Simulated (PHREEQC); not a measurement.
Part of a PHREEQC output (ion-association model, phreeqc.dat) (species under 1e-09 mol/kgw left out):

```
Initial solution 1.

-----------------------------Solution composition------------------------------

	Elements           Molality       Moles

	Al                1.600e-01   1.600e-01
	Cl                4.801e-01   4.801e-01
	F                 6.300e-03   6.300e-03
	K                 5.500e-05   5.500e-05

----------------------------Description of solution----------------------------

                                       pH  =   2.321      Charge balance
                                       pe  =   4.000
    Specific Conductance (µS/cm,  25°C)  = 32374
                        Density (g/cm³)  =   1.01548
                               Volume (L)  =   1.00590
                        Activity of water  =   0.989
                 Ionic strength (mol/kgw)  =   9.472e-01
                       Mass of water (kg)  =   1.000e+00
                 Total alkalinity (eq/kg)  =  -6.300e-03
                       Temperature (°C)  =  25.00
                  Electrical balance (eq)  =   1.672e-11
 Percent error, 100*(Cat-|An|)/(Cat+|An|)  =   0.00
                               Iterations  =  16
                                  Total H  = 1.110190e+02
                                  Total O  = 5.550634e+01

----------------------------Distribution of species----------------------------

                                               Log       Log       Log    mole V
   Species          Molality    Activity  Molality  Activity     Gamma  cm³/mol

   H+              6.419e-03   4.780e-03    -2.193    -2.321    -0.128      0.00
   H2O             5.551e+01   9.890e-01     1.744    -0.005     0.000     18.07
Al            1.600e-01
   Al+3            1.536e-01   1.082e-02    -0.814    -1.966    -1.152    -40.04
   AlF+2           6.280e-03   1.174e-03    -2.202    -2.930    -0.728     (0)
   AlOH+2          1.189e-04   2.223e-05    -3.925    -4.653    -0.728    -26.53
   AlF2+           9.713e-06   6.387e-06    -5.013    -5.195    -0.182     (0)
   Al(OH)2+        5.483e-08   3.605e-08    -7.261    -7.443    -0.182     (0)
Cl            4.801e-01
   Cl-             4.801e-01   2.935e-01    -0.319    -0.532    -0.214     18.92
F             6.300e-03
   AlF+2           6.280e-03   1.174e-03    -2.202    -2.930    -0.728     (0)
   AlF2+           9.713e-06   6.387e-06    -5.013    -5.195    -0.182     (0)
   HF              6.256e-08   7.781e-08    -7.204    -7.109     0.095     12.50
   F-              1.861e-08   1.085e-08    -7.730    -7.964    -0.234     -0.43
K             5.500e-05
   K+              5.500e-05   3.314e-05    -4.260    -4.480    -0.220      9.81

------------------------------Saturation indices-------------------------------

  Phase               SI** log IAP   log K(298 K,   1 atm)

  Al(OH)3(a)       -5.82      4.98   10.80  Al(OH)3
  Gibbsite         -3.13      4.98    8.11  Al(OH)3
  H2(g)           -12.69    -15.79   -3.10  H2
  H2O(g)           -1.51     -0.00    1.50  H2O
  O2(g)           -57.92    -60.81   -2.89  O2
  Sylvite          -5.91     -5.01    0.90  KCl

**For a gas, SI = log10(fugacity). Fugacity = pressure * phi / 1 atm.
  For ideal gases, phi = 1.
```

Q: What share of the Al does its main species hold, and what mean charge does dissolved Al carry?

A: Al+3 holds 96 % of the Al; over all its species the charge per Al is 2.96.

No solid was allowed to form. Caution: at this ionic strength the ion-association model is outside its range; a Pitzer model would be the better tool where its parameters exist. Species that the database lacks are ignored. Fluoro complexes past AlF4- and FeF3 are missing from the database. Rows of some solids may be left out of the saturation table. The pe isn't typed and stays at its default of 4, so the indices of metals, sulfur and redox gases mean little.
